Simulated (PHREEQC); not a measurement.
Predominance of Mn at 25 °C: total Mn 4e-05 mol/kgw, Cl 0.0057, in an inert sodium salt; pH is set by adding NaOH or an inert acid, and the ionic strength runs from 0.12 to 0.51 mol/kgw over the map. No CO2 enters from the air. The second axis is log10 of total C(4) in mol/kgw; Mn is present as Mn(2), closed to oxygen. Only these solids could form: Rhodochrosite, Pyrochroite.  Each point names the form that holds most of the Mn.

All values are PHREEQC results (ion-association model, wateq4f.dat), not measurements.

**Question.** Which form predominates at each of these points? (1) pH 12, log total C(4) -4.33; (2) pH 9.5, log total C(4) -1.67; (3) pH 11.17, log total C(4) -5; (4) pH 5.33, log total C(4) -5; (5) pH 10.33, log total C(4) -1.67; (6) pH 7.83, log total C(4) -4.67.

**Answer.** (1) Pyrochroite (solid); (2) Rhodochrosite (solid); (3) Pyrochroite (solid); (4) Mn+2; (5) Rhodochrosite (solid); (6) Mn+2.

Phases and species missing from the database can't appear, and slow reactions may keep a real system off this map.
